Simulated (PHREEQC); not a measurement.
0.13 mol of Pyrite (FeS2) reacts with 1 kg of water at 25 °C by the database's rate law, with log area 1.2 (m² per mol), exponents 0.67, 0.5 (O2) and -0.11 (H+). Oxygen is held at 0.21 atm. CO2 from the air is kept out. The run lets Fe(OH)3(a) precipitate or redissolve, and no other solid.

Base run: PHREEQC, ion-association model, phreeqc.dat. Each further column changes one thing. The table gives pH.

| time (s) | base | surface area ten times larger |
|---|---|---|
| 1880000 | 2.93 | 2.28 |
| 5620000 | 2.64 | 1.97 |
| 7500000 | 2.55 | 1.89 |
| 9380000 | 2.49 | 1.84 |
| 1.31e7 | 2.39 | 1.75 |
| 1.69e7 | 2.32 | 1.69 |
| 1.88e7 | 2.28 | 1.67 |
| 2.06e7 | 2.26 | 1.65 |
| 2.44e7 | 2.21 | 1.61 |
| 2.81e7 | 2.17 | 1.59 |
| 3.00e7 | 2.15 | 1.57 |
